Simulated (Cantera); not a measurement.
Source: NASA polynomial tables (part measured, part estimated), evaluated in Cantera. Values are per mole of reaction as written; species without (g) are pure solids or liquids, kept so even where they would boil at 1 bar.

Cs + OH(g) = CsOH, with ΔH° = -456.1 kJ and ΔS° = -170.2 J/K at 300 K.

How far is the shortcut ΔG° ≈ ΔH°(300 K) − T·ΔS°(300 K) from the full temperature-dependent value at 750, 850, 950, 1050, 1150 K?


```json
[
 {"T (K)": "750", "shortcut (kJ)": "-328.4", "full (kJ)": "-334.2", "difference (kJ)": "5.8", "difference in log10 K": "-0.40", "condensed phases": "Cs(l), CsOH(l)"},
 {"T (K)": "850", "shortcut (kJ)": "-311.4", "full (kJ)": "-320.6", "difference (kJ)": "9.2", "difference in log10 K": "-0.56", "condensed phases": "Cs(l), CsOH(l)"},
 {"T (K)": "950", "shortcut (kJ)": "-294.4", "full (kJ)": "-307.1", "difference (kJ)": "12.8", "difference in log10 K": "-0.70", "condensed phases": "Cs(l), CsOH(l)"},
 {"T (K)": "1050", "shortcut (kJ)": "-277.4", "full (kJ)": "-294.0", "difference (kJ)": "16.6", "difference in log10 K": "-0.83", "condensed phases": "Cs(l), CsOH(l)"},
 {"T (K)": "1150", "shortcut (kJ)": "-260.3", "full (kJ)": "-281.0", "difference (kJ)": "20.6", "difference in log10 K": "-0.94", "condensed phases": "Cs(l), CsOH(l)"}
]
```
The shortcut ignores heat capacities and the phase changes listed.
